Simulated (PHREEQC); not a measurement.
0.2 mol of SiO2(a) (SiO2) is brought to equilibrium with 1 kg of water, at several temperatures. Oxygen is held at 0.21 atm. No CO2 enters from the air. Names ending in (a), (am) or -a are amorphous solids. Solids allowed: SiO2(a). Others were left out.

The numbers come from PHREEQC with the ion-association model, wateq4f.dat.

```csv
T (°C),pH,dissolved Si (mol/kgw),H4SiO4 (mol/kgw)
5,6.53,0.00129,0.00129
14,…,0.00156,0.00156
23,…,0.00187,0.00187
32,…,0.00221,0.00221
41,…,0.00259,0.00259
50,6.00,0.00301,0.00300
59,…,0.00346,0.00346
68,5.85,0.00396,0.00396
77,…,0.00449,0.00449
86,…,0.00507,0.00506
95,5.67,0.00568,0.00568
```

Question: What belongs in the gaps?

Answer: 
- 14, pH: 6.40
- 23, pH: 6.29
- 32, pH: 6.18
- 41, pH: 6.09
- 59, pH: 5.92
- 77, pH: 5.78
- 86, pH: 5.72

Constants without temperature data keep their 25 °C values here.
